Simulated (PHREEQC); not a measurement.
PHREEQC input (ion-association model, phreeqc.dat):

```
SOLUTION_MASTER_SPECIES
  Tma  Tma+  0  Tma  74.145  # tetramethylammonium, taken as a free cation
SOLUTION_SPECIES
  Tma+ = Tma+
    -log_k 0
    -gamma 4.0 0
SOLUTION 1
  temp 20
  units mol/kgw
  pH 7 charge
  K 0.26
  Cl 0.0001
  Tma 0.0001
END
```

Output (species under 1e-08 mol/kgw left out):

```
Initial solution 1.

-----------------------------Solution composition------------------------------

	Elements           Molality       Moles

	Cl                1.000e-04   1.000e-04
	K                 2.600e-01   2.600e-01
	Tma               1.000e-04   1.000e-04

----------------------------Description of solution----------------------------

                                       pH  =  13.421      Charge balance
                                       pe  =   4.000
    Specific Conductance (µS/cm,  20°C)  = 48317
                        Density (g/cm³)  =   1.01130
                               Volume (L)  =   1.00326
                        Activity of water  =   0.991
                 Ionic strength (mol/kgw)  =   2.601e-01
                       Mass of water (kg)  =   1.000e+00
                 Total alkalinity (eq/kg)  =   2.600e-01
                       Temperature (°C)  =  20.00
                  Electrical balance (eq)  =  -3.338e-10
 Percent error, 100*(Cat-|An|)/(Cat+|An|)  =  -0.00
                               Iterations  =  10
                                  Total H  = 1.112724e+02
                                  Total O  = 5.576622e+01

----------------------------Distribution of species----------------------------

                                               Log       Log       Log    mole V
   Species          Molality    Activity  Molality  Activity     Gamma  cm³/mol

   OH-             2.600e-01   1.787e-01    -0.585    -0.748    -0.163     -3.62
   H2O             5.551e+01   9.912e-01     1.744    -0.004     0.000     18.05
Cl            1.000e-04
   Cl-             1.000e-04   6.980e-05    -4.000    -4.156    -0.156     18.33
K             2.600e-01
   K+              2.600e-01   1.804e-01    -0.585    -0.744    -0.159      9.22
Tma           1.000e-04
   Tma+            1.000e-04   7.005e-05    -4.000    -4.155    -0.155     (0)

------------------------------Saturation indices-------------------------------

  Phase               SI** log IAP   log K(293 K,   1 atm)

  H2(g)           -34.88    -37.97   -3.09  H2
  H2O(g)           -1.64     -0.00    1.63  H2O
  O2(g)           -15.24    -18.09   -2.85  O2
  Sylvite          -5.77     -4.90    0.87  KCl

**For a gas, SI = log10(fugacity). Fugacity = pressure * phi / 1 atm.
  For ideal gases, phi = 1.
```

No solid was allowed to form. (CH3)4N+ isn't in the database: it is added as a free cation with an ion size of 4 Å. Rows of some solids may be left out of the saturation table. The pe isn't typed and stays at its default of 4, so the indices of metals, sulfur and redox gases mean little.
